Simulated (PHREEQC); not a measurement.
PHREEQC input (ion-association model, phreeqc.dat):

```
SOLUTION 1
  temp 48
  units mmol/kgw
  pH 7 charge
  F 13.57
  N(-3) 8.69
  Si 0.345
  S(6) 0.26
END
```

Output (species under 1e-12 mol/kgw left out):

```
Initial solution 1.

-----------------------------Solution composition------------------------------

	Elements           Molality       Moles

	F                 1.357e-02   1.357e-02
	N(-3)             8.690e-03   8.690e-03
	S(6)              2.600e-04   2.600e-04
	Si                3.450e-04   3.450e-04

----------------------------Description of solution----------------------------

                                       pH  =   3.636      Charge balance
                                       pe  =   4.000
    Specific Conductance (µS/cm,  48°C)  = 1739
                        Density (g/cm³)  =   0.98915
                               Volume (L)  =   1.01142
                        Activity of water  =   1.000
                 Ionic strength (mol/kgw)  =   9.504e-03
                       Mass of water (kg)  =   1.000e+00
                 Total alkalinity (eq/kg)  =  -5.400e-03
                       Temperature (°C)  =  48.00
                  Electrical balance (eq)  =  -9.095e-13
 Percent error, 100*(Cat-|An|)/(Cat+|An|)  =  -0.00
                               Iterations  =  13
                                  Total H  = 1.110512e+02
                                  Total O  = 5.550727e+01

----------------------------Distribution of species----------------------------

                                               Log       Log       Log    mole V
   Species          Molality    Activity  Molality  Activity     Gamma  cm³/mol

   H+              2.537e-04   2.313e-04    -3.596    -3.636    -0.040      0.00
   OH-             2.335e-10   2.098e-10    -9.632    -9.678    -0.047     -3.70
   H2O             5.551e+01   9.996e-01     1.744    -0.000     0.000     18.22
F             1.357e-02
   F-              7.627e-03   6.851e-03    -2.118    -2.164    -0.047     -1.39
   HF              3.654e-03   3.662e-03    -2.437    -2.436     0.001     13.28
   SiF6-2          3.414e-04   2.263e-04    -3.467    -3.645    -0.179     43.42
   HF2-            1.203e-04   1.083e-04    -3.920    -3.966    -0.046     22.68
N(-3)         8.690e-03
   NH4+            8.673e-03   7.765e-03    -2.062    -2.110    -0.048     18.35
   NH4SO4-         1.736e-05   1.563e-05    -4.760    -4.806    -0.046     42.87
   NH3             8.586e-08   8.605e-08    -7.066    -7.065     0.001     24.87
S(6)          2.600e-04
   SO4-2           2.359e-04   1.562e-04    -3.627    -3.806    -0.179     16.34
   NH4SO4-         1.736e-05   1.563e-05    -4.760    -4.806    -0.046     42.87
   HSO4-           6.725e-06   6.052e-06    -5.172    -5.218    -0.046     41.30
Si            3.450e-04
   SiF6-2          3.414e-04   2.263e-04    -3.467    -3.645    -0.179     43.42
   H4SiO4          3.594e-06   3.602e-06    -5.444    -5.444     0.001     50.60
   H3SiO4-         5.104e-12   4.592e-12   -11.292   -11.338    -0.046     28.20

------------------------------Saturation indices-------------------------------

  Phase               SI** log IAP   log K(321 K,   1 atm)

  Chalcedony       -2.14     -5.44   -3.30  SiO2
  H2(g)           -15.38    -18.51   -3.14  H2
  H2O(g)           -0.96     -0.00    0.96  H2O
  NH3(g)           -8.42     -7.07    1.36  NH3
  O2(g)           -45.44    -48.46   -3.02  O2
  Quartz           -1.78     -5.44   -3.67  SiO2
  SiO2(a)          -2.91     -5.44   -2.54  SiO2

**For a gas, SI = log10(fugacity). Fugacity = pressure * phi / 1 atm.
  For ideal gases, phi = 1.
```

No solid was allowed to form. Constants without temperature data keep their 25 °C values here. SiF6-2 is the database's only silicon fluoride. Rows of some solids may be left out of the saturation table. The pe isn't typed and stays at its default of 4, so the indices of metals, sulfur and redox gases mean little. The printed conductance leaves out ions that have no diffusion coefficient in the database. Solids whose constants lack an enthalpy keep their 25 °C log K in the table.
